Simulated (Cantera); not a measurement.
Predominance diagram of Fe at 1350 K against the partial pressures of O2 and S2 (log10, bar). Source: NASA polynomial tables (part measured, part estimated), evaluated in Cantera. Candidates: Fe(γ), FeO(s), FeS(s), Fe2O3(s), Fe3O4(s). Only these pure phases compete in this equilibrium. FeO, FeS: taken at fixed stoichiometry.

```
log p(S2) \ log p(O2)
        columns: -31, -29.3, -27.6, -25.8, -24.1, -22.4, -20.7, -18.9, -17.2, -15.5, -13.8, -12.1, -10.3, -8.6, -6.9, -5.2, -3.4, -1.7, 0
      0  A A A A A A A A A A A A A B B B B B B
   -0.8  A A A A A A A A A A A A A B B B B B B
   -1.7  A A A A A A A A A A A A A C B B B B B
   -2.5  A A A A A A A A A A A A D C B B B B B
   -3.4  A A A A A A A A A A A A D C B B B B B
   -4.2  A A A A A A A A A A A D D C B B B B B
   -5.1  A A A A A A A A A A A D D C C B B B B
   -5.9  A A A A A A A A A A D D D C C B B B B
   -6.8  E E E E E E E E E E D D D C C B B B B
   -7.6  E E E E E E E E E E D D D C C B B B B
   -8.5  E E E E E E E E E E D D D C C C B B B
   -9.3  E E E E E E E E E E D D D C C C B B B
  -10.2  E E E E E E E E E E D D D C C C B B B
    -11  E E E E E E E E E E D D D C C C B B B
```

A: FeS(s); B: out of reach (another gas would pass 10 bar, or a non-metal would condense); C: Fe3O4(s); D: FeO(s); E: Fe(γ).
